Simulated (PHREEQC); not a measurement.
Part of a PHREEQC output (ion-association model, phreeqc.dat) (species under 1e-09 mol/kgw left out):

```
Initial solution 1.

-----------------------------Solution composition------------------------------

	Elements           Molality       Moles

	Cl                7.000e-04   7.000e-04
	S(-2)             7.700e-03   7.700e-03
	Zn                3.500e-04   3.500e-04

----------------------------Description of solution----------------------------

                                       pH  =   3.167      Charge balance
                                       pe  =   4.000
    Specific Conductance (µS/cm,  25°C)  = 292
                        Density (g/cm³)  =   0.99708
                               Volume (L)  =   1.00324
                        Activity of water  =   1.000
                 Ionic strength (mol/kgw)  =   7.015e-04
                       Mass of water (kg)  =   1.000e+00
                 Total alkalinity (eq/kg)  =  -3.635e-18
                       Temperature (°C)  =  25.00
                  Electrical balance (eq)  =   3.664e-18
 Percent error, 100*(Cat-|An|)/(Cat+|An|)  =   0.00
                               Iterations  =   9
                                  Total H  = 1.110278e+02
                                  Total O  = 5.550622e+01

----------------------------Distribution of species----------------------------

                                               Log       Log       Log    mole V
   Species          Molality    Activity  Molality  Activity     Gamma  cm³/mol

   H+              7.006e-04   6.806e-04    -3.155    -3.167    -0.013      0.00
   H2O             5.551e+01   9.999e-01     1.744    -0.000     0.000     18.07
Cl            7.000e-04
   Cl-             7.000e-04   6.792e-04    -3.155    -3.168    -0.013     18.07
S(-2)         7.700e-03
   H2S             6.999e-03   7.001e-03    -2.155    -2.155     0.000     37.16
   Zn(HS)2         3.497e-04   3.497e-04    -3.456    -3.456     0.000     (0)
   HS-             1.212e-06   1.176e-06    -5.916    -5.929    -0.013     20.60
   Zn(HS)3-        6.128e-09   5.946e-09    -8.213    -8.226    -0.013     (0)
Zn            3.500e-04
   Zn(HS)2         3.497e-04   3.497e-04    -3.456    -3.456     0.000     (0)
   Zn+2            3.269e-07   2.902e-07    -6.486    -6.537    -0.052    -25.38
   Zn(HS)3-        6.128e-09   5.946e-09    -8.213    -8.226    -0.013     (0)

------------------------------Saturation indices-------------------------------

  Phase               SI** log IAP   log K(298 K,   1 atm)

  H2(g)           -14.38    -17.48   -3.10  H2
  H2O(g)           -1.50     -0.00    1.50  H2O
  H2S(g)           -1.10     -9.10   -7.99  H2S
  O2(g)           -54.52    -57.41   -2.89  O2
  Sphalerite        2.32     -9.30  -11.62  ZnS
  Sulfur            7.30     12.18    4.88  S
  Zn(OH)2(e)      -11.70     -0.20   11.50  Zn(OH)2

**For a gas, SI = log10(fugacity). Fugacity = pressure * phi / 1 atm.
  For ideal gases, phi = 1.
```

Problem. What share of the S does its main species hold, and what mean charge does dissolved S carry?

Solution. H2S holds 91 % of the S; over all its species the charge per S is 0.00.

Precipitation was switched off in this run. The solution is supersaturated, for example in Sphalerite (slow to form), so a real one may precipitate; this is no full list. Rows of some solids may be left out of the saturation table. The pe isn't typed and stays at its default of 4, so the indices of metals, sulfur and redox gases mean little.
